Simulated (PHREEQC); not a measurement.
PHREEQC input (Pitzer model, pitzer.dat):

```
SOLUTION 1
  temp 91
  units mmol/kgw
  pH 7 charge
  B 0.168
  Na 0.084
END
```

Output (species under 1e-12 mol/kgw left out):

```
Initial solution 1.

-----------------------------Solution composition------------------------------

	Elements           Molality       Moles

	B                 1.680e-04   1.680e-04
	Na                8.400e-05   8.400e-05

----------------------------Description of solution----------------------------

                                       pH  =   8.222      Charge balance
                                       pe  =   4.000
    Specific Conductance (µS/cm,  91°C)  = 50
                        Density (g/cm³)  =   0.96464
                               Volume (L)  =   1.03667
                        Activity of water  =   1.000
                 Ionic strength (mol/kgw)  =   8.401e-05
                       Mass of water (kg)  =   1.000e+00
                 Total alkalinity (eq/kg)  =   8.400e-05
                       Temperature (°C)  =  91.00
                  Electrical balance (eq)  =   2.737e-14
 Percent error, 100*(Cat-|An|)/(Cat+|An|)  =   0.00
                               Iterations  =  10
                         Gamma iterations  =   2
                      Osmotic coefficient  =   0.99787
                         Density of water  =   0.96463
                                  Total H  = 1.110130e+02
                                  Total O  = 5.550680e+01

----------------------------Distribution of species----------------------------

                                                    MacInnes  MacInnes
                                MacInnes       Log       Log       Log    mole V
   Species          Molality    Activity  Molality  Activity     Gamma  cm³/mol

   OH-             6.911e-05   6.827e-05    -4.160    -4.166    -0.005     -5.31
   H+              6.077e-09   6.003e-09    -8.216    -8.222    -0.005      0.00
   H2O             5.551e+01   1.000e+00     1.744    -0.000     0.000     18.68
B             1.680e-04
   B(OH)3          1.531e-04   1.531e-04    -3.815    -3.815    -0.000     42.06
   B(OH)4-         1.489e-05   1.471e-05    -4.827    -4.832    -0.005     (0)
   B3O3(OH)4-      1.795e-11   1.773e-11   -10.746   -10.751    -0.005     (0)
Na            8.400e-05
   Na+             8.400e-05   8.298e-05    -4.076    -4.081    -0.005      0.16

------------------------------Saturation indices-------------------------------

  Phase               SI** log IAP   log K(364 K,   1 atm)

  Borax           -19.44     -6.98   12.46  Na2(B4O5(OH)4):8H2O
  Boric_acid,s     -3.79     -3.82   -0.03  B(OH)3
  H2O(g)           -0.15     -0.00    0.15  H2O
  NaB5O8:5H2O     -20.83    -14.93    5.89  NaB5O8:5H2O
  NaBO2:4H2O       -9.24      0.33    9.57  NaBO2:4H2O

**For a gas, SI = log10(fugacity). Fugacity = pressure * phi / 1 atm.
  For ideal gases, phi = 1.
```

No solid was allowed to form. Constants without temperature data keep their 25 °C values here. Rows of some solids may be left out of the saturation table. The pe isn't typed and stays at its default of 4, so the indices of metals, sulfur and redox gases mean little. The printed conductance leaves out ions that have no diffusion coefficient in the database. Solids whose constants lack an enthalpy keep their 25 °C log K in the table.
